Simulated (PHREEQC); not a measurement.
PHREEQC input (ion-association model, phreeqc.dat):

```
SOLUTION 1
  temp 45
  units mol/kgw
  pH 7 charge
  Cl 0.157
  Mg 0.037
  C(4) 0.00025
  Na 0.08325
END
```

Output (species under 1e-08 mol/kgw left out):

```
Initial solution 1.

-----------------------------Solution composition------------------------------

	Elements           Molality       Moles

	C(4)              2.500e-04   2.500e-04
	Cl                1.570e-01   1.570e-01
	Mg                3.700e-02   3.700e-02
	Na                8.325e-02   8.325e-02

----------------------------Description of solution----------------------------

                                       pH  =   7.335      Charge balance
                                       pe  =   4.000
    Specific Conductance (µS/cm,  45°C)  = 22503
                        Density (g/cm³)  =   0.99641
                               Volume (L)  =   1.01202
                        Activity of water  =   0.995
                 Ionic strength (mol/kgw)  =   1.942e-01
                       Mass of water (kg)  =   1.000e+00
                 Total alkalinity (eq/kg)  =   2.500e-04
                       Total CO2 (mol/kg)  =   2.500e-04
                       Temperature (°C)  =  45.00
                  Electrical balance (eq)  =   1.583e-11
 Percent error, 100*(Cat-|An|)/(Cat+|An|)  =   0.00
                               Iterations  =   6
                                  Total H  = 1.110127e+02
                                  Total O  = 5.550696e+01

----------------------------Distribution of species----------------------------

                                               Log       Log       Log    mole V
   Species          Molality    Activity  Molality  Activity     Gamma  cm³/mol

   OH-             1.237e-06   8.674e-07    -5.908    -6.062    -0.154     -3.10
   H+              5.837e-08   4.629e-08    -7.234    -7.335    -0.101      0.00
   H2O             5.551e+01   9.953e-01     1.744    -0.002     0.000     18.19
C(4)          2.500e-04
   HCO3-           1.955e-04   1.448e-04    -3.709    -3.839    -0.130     26.44
   MgHCO3+         3.316e-05   2.363e-05    -4.479    -4.627    -0.147      6.10
   CO2             1.254e-05   1.311e-05    -4.902    -4.882     0.019     35.41
   NaHCO3          4.320e-06   4.518e-06    -5.364    -5.345     0.019      1.80
   MgCO3           3.038e-06   3.177e-06    -5.517    -5.498     0.019    -17.10
   NaCO3-          7.967e-07   5.892e-07    -6.099    -6.230    -0.131      1.42
   CO3-2           6.619e-07   1.993e-07    -6.179    -6.700    -0.521     -3.27
Cl            1.570e-01
   Cl-             1.570e-01   1.114e-01    -0.804    -0.953    -0.149     18.72
Mg            3.700e-02
   Mg+2            3.696e-02   1.229e-02    -1.432    -1.911    -0.478    -21.52
   MgHCO3+         3.316e-05   2.363e-05    -4.479    -4.627    -0.147      6.10
   MgOH+           6.864e-06   5.212e-06    -5.163    -5.283    -0.120     (0)
   MgCO3           3.038e-06   3.177e-06    -5.517    -5.498     0.019    -17.10
Na            8.325e-02
   Na+             8.324e-02   6.169e-02    -1.080    -1.210    -0.130     -0.17
   NaHCO3          4.320e-06   4.518e-06    -5.364    -5.345     0.019      1.80
   NaCO3-          7.967e-07   5.892e-07    -6.099    -6.230    -0.131      1.42

------------------------------Saturation indices-------------------------------

  Phase               SI** log IAP   log K(318 K,   1 atm)

  CO2(g)           -3.21     -4.88   -1.67  CO2
  H2(g)           -22.77    -25.90   -3.13  H2
  H2O(g)           -1.03     -0.00    1.03  H2O
  Halite           -3.75     -2.16    1.59  NaCl
  O2(g)           -31.53    -34.54   -3.01  O2

**For a gas, SI = log10(fugacity). Fugacity = pressure * phi / 1 atm.
  For ideal gases, phi = 1.
```

Precipitation was switched off in this run. At this temperature some constants are extrapolated from 25 °C, and those without enthalpy data are left unchanged. Rows of some solids may be left out of the saturation table. The pe isn't typed and stays at its default of 4, so the indices of metals, sulfur and redox gases mean little. Solids whose constants lack an enthalpy keep their 25 °C log K in the table.
